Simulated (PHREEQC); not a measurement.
PHREEQC input (ion-association model, wateq4f.dat):

```
SOLUTION 1
  temp 61
  units mmol/kgw
  pH 7 charge
  B 10
  F 40
  Cu(2) 5
  Cl 12
  S(6) 5.1
  Na 10.2
END
```

Output (species under 1e-12 mol/kgw left out):

```
Initial solution 1.

-----------------------------Solution composition------------------------------

	Elements           Molality       Moles

	B                 1.000e-02   1.000e-02
	Cl                1.200e-02   1.200e-02
	Cu(2)             5.000e-03   5.000e-03
	F                 4.000e-02   4.000e-02
	Na                1.020e-02   1.020e-02
	S(6)              5.100e-03   5.100e-03

----------------------------Description of solution----------------------------

                                       pH  =   2.158      Charge balance
                                       pe  =   4.000
                        Activity of water  =   0.999
                 Ionic strength (mol/kgw)  =   3.300e-02
                       Mass of water (kg)  =   1.000e+00
                 Total alkalinity (eq/kg)  =  -4.200e-02
                       Temperature (°C)  =  61.00
                  Electrical balance (eq)  =   3.218e-12
 Percent error, 100*(Cat-|An|)/(Cat+|An|)  =   0.00
                               Iterations  =  10
                                  Total H  = 1.110408e+02
                                  Total O  = 5.553482e+01

----------------------------Distribution of species----------------------------

                                               Log       Log       Log    mole V
   Species          Molality    Activity  Molality  Activity     Gamma  cm³/mol

   H+              8.062e-03   6.954e-03    -2.094    -2.158    -0.064      0.00
   OH-             1.698e-11   1.406e-11   -10.770   -10.852    -0.082     (0)
   H2O             5.551e+01   9.990e-01     1.744    -0.000     0.000     18.33
B             1.000e-02
   BF4-            6.825e-03   5.596e-03    -2.166    -2.252    -0.086     (0)
   H3BO3           2.382e-03   2.401e-03    -2.623    -2.620     0.003     (0)
   BF3OH-          5.290e-04   4.337e-04    -3.277    -3.363    -0.086     (0)
   BF2(OH)2-       2.628e-04   2.155e-04    -3.580    -3.667    -0.086     (0)
   BF(OH)3-        7.744e-07   6.349e-07    -6.111    -6.197    -0.086     (0)
   H2BO3-          4.354e-10   3.570e-10    -9.361    -9.447    -0.086     (0)
Cl            1.200e-02
   Cl-             1.168e-02   9.684e-03    -1.932    -2.014    -0.081     (0)
   CuCl+           3.142e-04   2.614e-04    -3.503    -3.583    -0.080     (0)
   CuCl2           1.909e-06   1.924e-06    -5.719    -5.716     0.003     (0)
   CuCl3-          1.404e-10   1.168e-10    -9.853    -9.933    -0.080     (0)
Cu(2)         5.000e-03
   Cu+2            4.068e-03   2.080e-03    -2.391    -2.682    -0.291     (0)
   CuSO4           5.873e-04   5.918e-04    -3.231    -3.228     0.003     (0)
   CuCl+           3.142e-04   2.614e-04    -3.503    -3.583    -0.080     (0)
   CuF+            2.891e-05   2.412e-05    -4.539    -4.618    -0.079     (0)
   CuCl2           1.909e-06   1.924e-06    -5.719    -5.716     0.003     (0)
   CuOH+           3.592e-09   2.988e-09    -8.445    -8.525    -0.080     (0)
   Cu2(OH)2+2      1.957e-10   9.482e-11    -9.708   -10.023    -0.315     (0)
   CuCl3-          1.404e-10   1.168e-10    -9.853    -9.933    -0.080     (0)
F             4.000e-02
   HF              9.805e-03   9.880e-03    -2.009    -2.005     0.003     (0)
   BF4-            6.825e-03   5.596e-03    -2.166    -2.252    -0.086     (0)
   F-              5.731e-04   4.746e-04    -3.242    -3.324    -0.082     (0)
   BF3OH-          5.290e-04   4.337e-04    -3.277    -3.363    -0.086     (0)
   BF2(OH)2-       2.628e-04   2.155e-04    -3.580    -3.667    -0.086     (0)
   H2F2            6.336e-05   6.384e-05    -4.198    -4.195     0.003     (0)
   CuF+            2.891e-05   2.412e-05    -4.539    -4.618    -0.079     (0)
   HF2-            2.490e-05   2.062e-05    -4.604    -4.686    -0.082     (0)
   NaF             2.297e-06   2.314e-06    -5.639    -5.636     0.003     (0)
   BF(OH)3-        7.744e-07   6.349e-07    -6.111    -6.197    -0.086     (0)
Na            1.020e-02
   Na+             1.013e-02   8.474e-03    -1.994    -2.072    -0.077     (0)
   NaSO4-          6.904e-05   5.812e-05    -4.161    -4.236    -0.075     (0)
   NaF             2.297e-06   2.314e-06    -5.639    -5.636     0.003     (0)
S(6)          5.100e-03
   SO4-2           2.259e-03   1.116e-03    -2.646    -2.952    -0.306     (0)
   HSO4-           2.185e-03   1.825e-03    -2.661    -2.739    -0.078     (0)
   CuSO4           5.873e-04   5.918e-04    -3.231    -3.228     0.003     (0)
   NaSO4-          6.904e-05   5.812e-05    -4.161    -4.236    -0.075     (0)

------------------------------Saturation indices-------------------------------

  Phase               SI** log IAP   log K(334 K,   1 atm)

  Antlerite       -10.66     -2.37    8.29  Cu3(OH)4SO4
  Atacamite        -6.77     -0.91    5.86  Cu2(OH)3Cl
  Brochantite     -16.08     -0.74   15.34  Cu4(OH)6SO4
  Chalcanthite     -3.11     -5.64   -2.53  CuSO4:5H2O
  Cu(OH)2          -5.80      1.63    7.44  Cu(OH)2
  CuF2             -7.66     -9.33   -1.67  CuF2
  CuF2:2H2O        -4.49     -9.33   -4.84  CuF2:2H2O
  CuOCuSO4        -12.72     -4.00    8.72  CuO:CuSO4
  CuSO4            -7.21     -5.63    1.58  CuSO4
  H2(g)           -12.32    -15.60   -3.29  H2
  H2O(g)           -0.68     -0.00    0.68  H2O
  Halite           -5.74     -4.09    1.65  NaCl
  Langite         -14.40     -0.74   13.66  Cu4(OH)6SO4:H2O
  Melanothallite   -9.47     -6.71    2.76  CuCl2
  Mirabilite       -7.49     -7.10    0.39  Na2SO4:10H2O
  O2(g)           -47.74    -50.81   -3.07  O2
  Tenorite         -4.78      1.63    6.42  CuO
  Thenardite       -6.87     -7.10   -0.22  Na2SO4

**For a gas, SI = log10(fugacity). Fugacity = pressure * phi / 1 atm.
  For ideal gases, phi = 1.
```

No solid was allowed to form. Complexes and solids missing from the database can't appear. Constants without temperature data keep their 25 °C values here. Real BF4- forms and hydrolyses slowly; the run takes it at equilibrium. Rows of some solids may be left out of the saturation table. The pe isn't typed and stays at its default of 4, so the indices of metals, sulfur and redox gases mean little. Solids whose constants lack an enthalpy keep their 25 °C log K in the table.
